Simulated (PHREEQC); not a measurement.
Predominance of Mn at 25 °C: total Mn 3e-07 mol/kgw, F 0.093, Br 0.00016, in an inert sodium salt; pH is set by adding NaOH or an inert acid, and the ionic strength runs from 0.37 to 0.53 mol/kgw over the map. No CO2 enters from the air. The second axis is pe, inside the stability field of water, with full redox equilibrium. Solids allowed: Pyrochroite, Pyrolusite, Manganite, Hausmannite, Bixbyite. Others were left out.  Each point names the form that holds most of the Mn.

Equilibrium calculation in PHREEQC: ion-association model, wateq4f.dat.

Q: At pe = 8, how does the predominant form change with pH (grid from 1 to 12, step 1)?

A: Mn+2 at pH 1 to 8; Pyrolusite (solid) at pH 9 to 12.

Q: At pe = 3.5, how does the predominant form change with pH (grid from 1 to 13, step 1)?

A: Mn+2 at pH 1 to 9; Hausmannite (solid) at pH 10 to 11; Bixbyite (solid) at pH 12; Pyrolusite (solid) at pH 13.

Phases and species missing from the database can't appear, and slow reactions may keep a real system off this map.  Bromine and chlorine redox is not in the database.
